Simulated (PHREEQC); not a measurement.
PHREEQC input (Pitzer model, pitzer.dat):

```
SOLUTION 1
  temp 25
  units mol/kgw
  pH 7 charge
  Cl 0.01056
  K 6e-05
END
```

Output (species under 1e-08 mol/kgw left out):

```
Initial solution 1.

-----------------------------Solution composition------------------------------

	Elements           Molality       Moles

	Cl                1.056e-02   1.056e-02
	K                 6.000e-05   6.000e-05

----------------------------Description of solution----------------------------

                                       pH  =   2.022      Charge balance
                                       pe  =   4.000
    Specific Conductance (µS/cm,  25°C)  = 4167
                        Density (g/cm³)  =   0.99724
                               Volume (L)  =   1.00316
                        Activity of water  =   1.000
                 Ionic strength (mol/kgw)  =   1.056e-02
                       Mass of water (kg)  =   1.000e+00
                 Total alkalinity (eq/kg)  =  -1.050e-02
                       Temperature (°C)  =  25.00
                  Electrical balance (eq)  =  -3.358e-16
 Percent error, 100*(Cat-|An|)/(Cat+|An|)  =  -0.00
                               Iterations  =  13
                         Gamma iterations  =   3
                      Osmotic coefficient  =   0.96858
                         Density of water  =   0.99704
                                  Total H  = 1.110229e+02
                                  Total O  = 5.550622e+01

----------------------------Distribution of species----------------------------

                                                    MacInnes  MacInnes
                                MacInnes       Log       Log       Log    mole V
   Species          Molality    Activity  Molality  Activity     Gamma  cm³/mol

   H+              1.050e-02   9.514e-03    -1.979    -2.022    -0.043      0.00
   H2O             5.551e+01   9.996e-01     1.744    -0.000     0.000     18.07
Cl            1.056e-02
   Cl-             1.056e-02   9.490e-03    -1.976    -2.023    -0.046     18.14
K             6.000e-05
   K+              6.000e-05   5.415e-05    -4.222    -4.266    -0.045      9.07

------------------------------Saturation indices-------------------------------

  Phase               SI** log IAP   log K(298 K,   1 atm)

  H2O(g)           -1.50     -0.00    1.50  H2O
  Sylvite          -7.19     -6.29    0.90  KCl

**For a gas, SI = log10(fugacity). Fugacity = pressure * phi / 1 atm.
  For ideal gases, phi = 1.
```

This is a speciation only: nothing precipitates in the calculation. Rows of some solids may be left out of the saturation table. The pe isn't typed and stays at its default of 4, so the indices of metals, sulfur and redox gases mean little.
